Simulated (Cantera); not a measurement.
Premixed flame

A freely propagating, adiabatic, planar premixed flame of C2H6 : O2 : N2 = 1 : 3.76 : 14.2 (molar parts), unburnt at 350 K and 10.0 bar; mixture-averaged transport, grid criteria slope 0.08 and curve 0.16, no radiation.

Computed with Cantera and GRI-Mech 3.0 (53 species, 325 reactions). Burning velocities carry a grid error of a few per cent, more on coarse grids.

```csv
z (mm),T (K),u (m/s),x C2H6,x O2,x CH3,x C2H2,x NO,x H2
-0.195,350,0.260,0.0527,0.198,<1e-8,1.96e-8,<1e-8,0.000473
-0.130,354,0.263,0.0526,0.198,<1e-8,4.82e-7,<1e-8,0.00137
-0.0976,367,0.273,0.0524,0.196,<1e-8,2.69e-6,<1e-8,0.00246
-0.0651,459,0.343,0.0507,0.188,<1e-8,2.58e-5,4.28e-8,0.00453
-0.0325,920,0.703,0.0355,0.145,3.29e-6,0.000220,1.37e-6,0.00742
-0.0163,1357,1.05,0.0150,0.101,0.000287,0.000482,6.04e-6,0.00879
0,1786,1.40,0.000598,0.0547,0.000621,0.000659,1.31e-5,0.00824
0.0163,1982,1.54,3.39e-7,0.0327,3.94e-5,6.39e-5,2.11e-5,0.00541
0.0325,2069,1.60,<1e-8,0.0252,1.35e-6,1.44e-6,2.71e-5,0.00416
0.0651,2156,1.66,<1e-8,0.0199,<1e-8,<1e-8,3.42e-5,0.00307
0.130,2222,1.70,<1e-8,0.0164,<1e-8,<1e-8,4.27e-5,0.00190
0.260,2259,1.73,<1e-8,0.0144,<1e-8,<1e-8,5.30e-5,0.00112
0.520,2272,1.74,<1e-8,0.0137,<1e-8,<1e-8,6.80e-5,0.000818
```
x: mole fraction of selected species; z is measured from the peak of heat release.

```yaml
laminar_burning_velocity: 26.0 cm/s
thermal_thickness: 0.0651 mm
peak x(CH3): 0.000823
peak x(C2H2): 0.000712
peak x(H2): 0.00904
grid_points: 135
```
